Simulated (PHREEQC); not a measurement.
PHREEQC input (ion-association model, phreeqc.dat):

```
SOLUTION 1
  temp 85
  units mmol/kgw
  pH 2.01
  pe 11.5
  Na 16.4
  K 2.59
  Ca 9.44
  Mg 0.485
  Cl 12
  S(6) 23.1
  Cu(2) 0.0167
END
```

Output (species under 1e-12 mol/kgw left out):

```
Initial solution 1.

-----------------------------Solution composition------------------------------

	Elements           Molality       Moles

	Ca                9.440e-03   9.440e-03
	Cl                1.200e-02   1.200e-02
	Cu(2)             1.670e-05   1.670e-05
	K                 2.590e-03   2.590e-03
	Mg                4.850e-04   4.850e-04
	Na                1.640e-02   1.640e-02
	S(6)              2.310e-02   2.310e-02

----------------------------Description of solution----------------------------

                                       pH  =   2.010
                                       pe  =  11.500
    Specific Conductance (µS/cm,  85°C)  = 18822
                        Density (g/cm³)  =   0.97127
                               Volume (L)  =   1.03322
                        Activity of water  =   0.999
                 Ionic strength (mol/kgw)  =   5.551e-02
                       Mass of water (kg)  =   1.000e+00
                 Total alkalinity (eq/kg)  =  -2.626e-02
                       Temperature (°C)  =  85.00
                  Electrical balance (eq)  =   6.933e-03
 Percent error, 100*(Cat-|An|)/(Cat+|An|)  =   8.24
                               Iterations  =   8
                                  Total H  = 1.110387e+02
                                  Total O  = 5.559862e+01

----------------------------Distribution of species----------------------------

                                               Log       Log       Log    mole V
   Species          Molality    Activity  Molality  Activity     Gamma  cm³/mol

   H+              1.173e-02   9.772e-03    -1.931    -2.010    -0.079      0.00
   OH-             4.182e-11   3.273e-11   -10.379   -10.485    -0.106     -4.51
   H2O             5.551e+01   9.988e-01     1.744    -0.001     0.000     18.60
Ca            9.440e-03
   Ca+2            7.077e-03   2.950e-03    -2.150    -2.530    -0.380    -18.15
   CaSO4           1.865e-03   1.889e-03    -2.729    -2.724     0.006      8.71
   CaHSO4+         4.977e-04   3.948e-04    -3.303    -3.404    -0.101     (0)
Cl            1.200e-02
   Cl-             1.200e-02   9.430e-03    -1.921    -2.026    -0.105     17.44
   CuCl+           1.817e-06   1.433e-06    -5.741    -5.844    -0.103     -7.31
   CuCl2           1.229e-08   1.245e-08    -7.910    -7.905     0.006     68.41
   CuCl3-          1.280e-12   1.009e-12   -11.893   -11.996    -0.103     (0)
Cu(2)         1.670e-05
   Cu+2            1.142e-05   4.893e-06    -4.942    -5.310    -0.368    -27.72
   CuSO4           3.448e-06   3.492e-06    -5.462    -5.457     0.006     17.11
   CuCl+           1.817e-06   1.433e-06    -5.741    -5.844    -0.103     -7.31
   CuCl2           1.229e-08   1.245e-08    -7.910    -7.905     0.006     68.41
   CuOH+           6.342e-12   5.001e-12   -11.198   -11.301    -0.103     (0)
   CuCl3-          1.280e-12   1.009e-12   -11.893   -11.996    -0.103     (0)
K             2.590e-03
   K+              2.489e-03   1.952e-03    -2.604    -2.710    -0.106     10.23
   KSO4-           1.010e-04   8.116e-05    -3.996    -4.091    -0.095     34.07
Mg            4.850e-04
   Mg+2            2.566e-04   1.101e-04    -3.591    -3.958    -0.367    -23.49
   MgSO4           2.284e-04   2.314e-04    -3.641    -3.636     0.006      7.06
   MgOH+           4.569e-12   3.717e-12   -11.340   -11.430    -0.090     (0)
Na            1.640e-02
   Na+             1.613e-02   1.286e-02    -1.792    -1.891    -0.098      0.44
   NaSO4-          2.728e-04   2.191e-04    -3.564    -3.659    -0.095     10.51
S(6)          2.310e-02
   HSO4-           1.403e-02   1.113e-02    -1.853    -1.953    -0.101     41.51
   SO4-2           6.098e-03   2.476e-03    -2.215    -2.606    -0.391     15.90
   CaSO4           1.865e-03   1.889e-03    -2.729    -2.724     0.006      8.71
   CaHSO4+         4.977e-04   3.948e-04    -3.303    -3.404    -0.101     (0)
   NaSO4-          2.728e-04   2.191e-04    -3.564    -3.659    -0.095     10.51
   MgSO4           2.284e-04   2.314e-04    -3.641    -3.636     0.006      7.06
   KSO4-           1.010e-04   8.116e-05    -3.996    -4.091    -0.095     34.07
   CuSO4           3.448e-06   3.492e-06    -5.462    -5.457     0.006     17.11

------------------------------Saturation indices-------------------------------

  Phase               SI** log IAP   log K(358 K,   1 atm)

  Gypsum           -0.37     -5.14   -4.77  CaSO4:2H2O
  H2(g)           -27.26    -30.39   -3.12  H2
  H2O(g)           -0.25     -0.00    0.25  H2O
  Halite           -5.53     -3.92    1.61  NaCl
  O2(g)           -12.38    -15.49   -3.11  O2
  Sylvite          -5.88     -4.74    1.15  KCl

**For a gas, SI = log10(fugacity). Fugacity = pressure * phi / 1 atm.
  For ideal gases, phi = 1.
```

No solid was allowed to form. Complexes and solids missing from the database can't appear. Away from 25 °C the constants follow the database's enthalpies or fits; those with neither stay at their 25 °C values. Rows of some solids may be left out of the saturation table. Solids whose constants lack an enthalpy keep their 25 °C log K in the table.
